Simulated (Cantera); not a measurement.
An adiabatic, constant-pressure homogeneous reactor starts with 9.51 % C₂H₄, 19.0 % O₂, 71.5 % N₂, equivalence ratio 1.5, at 1298 K and 7500 Torr.

Model: GRI-Mech 3.0 (53 species, 325 reactions), integrated in Cantera. GRI-Mech 3.0 was tuned for natural gas; its chemistry of ethylene as a main component is partial and can be far from experiment.

One state of this run: T (K) = 2902; x C₂H₄ = <1e-12; x O₂ = 0.000634; x NO = 0.00211; x CO = 0.128; x CH₃ = 2.44e-11; x CH₂ = 8.02e-12. x: mole fraction; the columns are a selection and need not sum to one.

### Question
Which value of t (s) does it belong to?
A) 0.000119
B) 3.00e-6
C) 0.0754
D) 7.54e-6

### Answer
C, 0.0754
